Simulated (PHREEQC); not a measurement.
Part of a PHREEQC output (ion-association model, wateq4f.dat) (species under 1e-09 mol/kgw left out):

```
Initial solution 1.

-----------------------------Solution composition------------------------------

	Elements           Molality       Moles

	Cl                5.057e-02   5.057e-02
	Fe(3)             1.420e-01   1.420e-01
	Li                5.700e-04   5.700e-04
	S(6)              2.130e-01   2.130e-01

----------------------------Description of solution----------------------------

                                       pH  =   1.794      Charge balance
                                       pe  =   4.000
                        Activity of water  =   0.995
                 Ionic strength (mol/kgw)  =   2.354e-01
                       Mass of water (kg)  =   1.000e+00
                 Total alkalinity (eq/kg)  =  -3.340e-01
                       Temperature (°C)  =  20.00
                  Electrical balance (eq)  =  -5.000e-12
 Percent error, 100*(Cat-|An|)/(Cat+|An|)  =  -0.00
                               Iterations  =  15
                                  Total H  = 1.110647e+02
                                  Total O  = 5.635934e+01

----------------------------Distribution of species----------------------------

                                               Log       Log       Log    mole V
   Species          Molality    Activity  Molality  Activity     Gamma  cm³/mol

   H+              2.027e-02   1.607e-02    -1.693    -1.794    -0.101      0.00
   H2O             5.551e+01   9.954e-01     1.744    -0.002     0.000     18.05
Cl            5.057e-02
   Cl-             4.809e-02   3.373e-02    -1.318    -1.472    -0.154     (0)
   FeCl+2          2.179e-03   6.187e-04    -2.662    -3.209    -0.547     (0)
   FeCl2+          1.476e-04   1.095e-04    -3.831    -3.961    -0.130     (0)
   FeCl3           3.499e-07   3.694e-07    -6.456    -6.433     0.024     (0)
Fe(3)         1.420e-01
   FeSO4+          1.002e-01   7.316e-02    -0.999    -1.136    -0.137     (0)
   Fe(SO4)2-       2.212e-02   1.642e-02    -1.655    -1.785    -0.130     (0)
   FeHSO4+2        1.043e-02   3.165e-03    -1.982    -2.500    -0.518     (0)
   Fe+3            5.781e-03   7.137e-04    -2.238    -3.146    -0.908     (0)
   FeCl+2          2.179e-03   6.187e-04    -2.662    -3.209    -0.547     (0)
   FeOH+2          7.455e-04   2.117e-04    -3.128    -3.674    -0.547     (0)
   Fe2(OH)2+4      1.756e-04   1.488e-06    -3.755    -5.827    -2.072     (0)
   FeCl2+          1.476e-04   1.095e-04    -3.831    -3.961    -0.130     (0)
   Fe(OH)2+        4.853e-06   3.581e-06    -5.314    -5.446    -0.132     (0)
   Fe3(OH)4+5      3.076e-06   1.779e-09    -5.512    -8.750    -3.238     (0)
   FeCl3           3.499e-07   3.694e-07    -6.456    -6.433     0.024     (0)
Li            5.700e-04
   Li+             5.445e-04   4.078e-04    -3.264    -3.390    -0.126     (0)
   LiSO4-          2.551e-05   1.862e-05    -4.593    -4.730    -0.137     (0)
S(6)          2.130e-01
   FeSO4+          1.002e-01   7.316e-02    -0.999    -1.136    -0.137     (0)
   SO4-2           3.766e-02   1.046e-02    -1.424    -1.980    -0.556     (0)
   Fe(SO4)2-       2.212e-02   1.642e-02    -1.655    -1.785    -0.130     (0)
   HSO4-           2.041e-02   1.469e-02    -1.690    -1.833    -0.143     (0)
   FeHSO4+2        1.043e-02   3.165e-03    -1.982    -2.500    -0.518     (0)
   LiSO4-          2.551e-05   1.862e-05    -4.593    -4.730    -0.137     (0)

------------------------------Saturation indices-------------------------------

  Phase               SI** log IAP   log K(293 K,   1 atm)

  Fe(OH)2.7Cl.3     4.29      1.25   -3.04  Fe(OH)2.7Cl0.3
  Fe(OH)3(a)       -2.66      2.23    4.89  Fe(OH)3
  Goethite          3.05      2.23   -0.82  FeOOH
  H2(g)           -11.59    -14.72   -3.13  H2
  H2O(g)           -1.64     -0.00    1.64  H2O
  Hematite          8.09      4.47   -3.62  Fe2O3
  JarositeH         0.26     -4.44   -4.70  (H3O)Fe3(SO4)2(OH)6
  Maghemite        -1.92      4.47    6.39  Fe2O3
  O2(g)           -61.74    -64.59   -2.85  O2

**For a gas, SI = log10(fugacity). Fugacity = pressure * phi / 1 atm.
  For ideal gases, phi = 1.
```

### Question
What share of the Li does its main species hold, and what mean charge does dissolved Li carry?

### Answer
Li+ holds 96 % of the Li; over all its species the charge per Li is 0.91.

No solid was allowed to form. Saturation is exceeded, for instance for Hematite (slow to form), Goethite (slow to form); the values hold only as long as no solid forms. Rows of some solids may be left out of the saturation table. The pe isn't typed and stays at its default of 4, so the indices of metals, sulfur and redox gases mean little.
